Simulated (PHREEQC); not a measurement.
Part of a PHREEQC output (ion-association model, wateq4f.dat) (species under 1e-09 mol/kgw left out):

```
Initial solution 1.

-----------------------------Solution composition------------------------------

	Elements           Molality       Moles

	Al                8.800e-02   8.800e-02
	Ca                8.900e-03   8.900e-03
	Cl                1.780e-02   1.780e-02
	Na                5.940e-04   5.940e-04
	S(6)              1.323e-01   1.323e-01

----------------------------Description of solution----------------------------

                                       pH  =   3.885      Charge balance
                                       pe  =   4.000
                        Activity of water  =   0.997
                 Ionic strength (mol/kgw)  =   1.682e-01
                       Mass of water (kg)  =   1.000e+00
                 Total alkalinity (eq/kg)  =  -5.062e-10
                       Temperature (°C)  =  25.00
                  Electrical balance (eq)  =  -1.156e-09
 Percent error, 100*(Cat-|An|)/(Cat+|An|)  =  -0.00
                               Iterations  =  13
                                  Total H  = 1.110131e+02
                                  Total O  = 5.603574e+01

----------------------------Distribution of species----------------------------

                                               Log       Log       Log    mole V
   Species          Molality    Activity  Molality  Activity     Gamma  cm³/mol

   H+              1.621e-04   1.304e-04    -3.790    -3.885    -0.095      0.00
   H2O             5.551e+01   9.975e-01     1.744    -0.001     0.000     18.07
Al            8.800e-02
   AlSO4+          5.914e-02   4.382e-02    -1.228    -1.358    -0.130     (0)
   Al(SO4)2-       1.869e-02   1.385e-02    -1.728    -1.859    -0.130     (0)
   Al+3            9.838e-03   1.387e-03    -2.007    -2.858    -0.851     (0)
   AlOH+2          3.215e-04   1.054e-04    -3.493    -3.977    -0.484     (0)
   Al(OH)2+        8.354e-06   6.321e-06    -5.078    -5.199    -0.121     (0)
   AlHSO4+2        1.567e-06   5.066e-07    -5.805    -6.295    -0.490     (0)
   Al(OH)3         6.856e-09   7.126e-09    -8.164    -8.147     0.017     (0)
Ca            8.900e-03
   Ca+2            5.403e-03   1.822e-03    -2.267    -2.740    -0.472     (0)
   CaSO4           3.494e-03   3.631e-03    -2.457    -2.440     0.017     (0)
   CaHSO4+         3.678e-06   2.774e-06    -5.434    -5.557    -0.123     (0)
Cl            1.780e-02
   Cl-             1.780e-02   1.291e-02    -1.750    -1.889    -0.140     (0)
Na            5.940e-04
   Na+             5.658e-04   4.260e-04    -3.247    -3.371    -0.123     (0)
   NaSO4-          2.819e-05   2.133e-05    -4.550    -4.671    -0.121     (0)
S(6)          1.323e-01
   AlSO4+          5.914e-02   4.382e-02    -1.228    -1.358    -0.130     (0)
   SO4-2           3.208e-02   9.991e-03    -1.494    -2.000    -0.507     (0)
   Al(SO4)2-       1.869e-02   1.385e-02    -1.728    -1.859    -0.130     (0)
   CaSO4           3.494e-03   3.631e-03    -2.457    -2.440     0.017     (0)
   HSO4-           1.709e-04   1.266e-04    -3.767    -3.897    -0.130     (0)
   NaSO4-          2.819e-05   2.133e-05    -4.550    -4.671    -0.121     (0)
   CaHSO4+         3.678e-06   2.774e-06    -5.434    -5.557    -0.123     (0)
   AlHSO4+2        1.567e-06   5.066e-07    -5.805    -6.295    -0.490     (0)

------------------------------Saturation indices-------------------------------

  Phase               SI** log IAP   log K(298 K,   1 atm)

  Al(OH)3(a)       -2.01      8.79   10.80  Al(OH)3
  Basaluminite      2.71     25.41   22.70  Al4(OH)10SO4
  Boehmite          0.21      8.79    8.58  AlOOH
  Diaspore          1.92      8.79    6.88  AlOOH
  Gibbsite          0.68      8.79    8.11  Al(OH)3
  Gypsum           -0.16     -4.74   -4.58  CaSO4:2H2O
  H2(g)           -15.77    -18.92   -3.15  H2
  H2O(g)           -1.51     -0.00    1.51  H2O
  Halite           -6.84     -5.26    1.58  NaCl
  Jurbanite         2.26     -0.97   -3.23  AlOHSO4
  Mirabilite       -7.64     -8.75   -1.11  Na2SO4:10H2O
  O2(g)           -51.65    -54.54   -2.89  O2
  Portlandite     -17.77      5.03   22.80  Ca(OH)2
  Thenardite       -8.56     -8.74   -0.18  Na2SO4

**For a gas, SI = log10(fugacity). Fugacity = pressure * phi / 1 atm.
  For ideal gases, phi = 1.
```

Problem. What share of the S does its main species hold, and what mean charge does dissolved S carry?

Solution. AlSO4+ holds 45 % of the S; over all its species the charge per S is -0.18.

This is a speciation only: nothing precipitates in the calculation. Examples of supersaturated solids here: Basaluminite, Gibbsite (slow to form). Others may be too. Rows of some solids may be left out of the saturation table. The pe isn't typed and stays at its default of 4, so the indices of metals, sulfur and redox gases mean little.
